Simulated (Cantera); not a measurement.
Standard-state values (1 bar) from the NASA 1993 polynomials, evaluated with Cantera. Values are per mole of reaction as written; species without (g) are pure solids or liquids, kept so even where they would boil at 1 bar.

2 NH3(g) + Cr2O3 + 2 Cr → 2 Cr2N + 3 H2O(g)

```tsv
T (K)	ΔH° (kJ)	ΔS° (J/K)	ΔG° (kJ)	log10 K
575	…	…	…	…
775	251.9	186.8	107.2	-7.22
975	…	…	…	…
1175	252.5	187.4	32.4	-1.44
1375	253.2	187.9	-5.2	0.20
1575	254.0	188.5	-42.8	1.42
```

Q: Some entries are withheld; supply them.

A: 
- 575, ΔH° (kJ): 251.7
- 575, ΔS° (J/K): 186.4
- 575, ΔG° (kJ): 144.5
- 575, log10 K: -13.13
- 975, ΔH° (kJ): 252.1
- 975, ΔS° (J/K): 187.0
- 975, ΔG° (kJ): 69.8
- 975, log10 K: -3.74
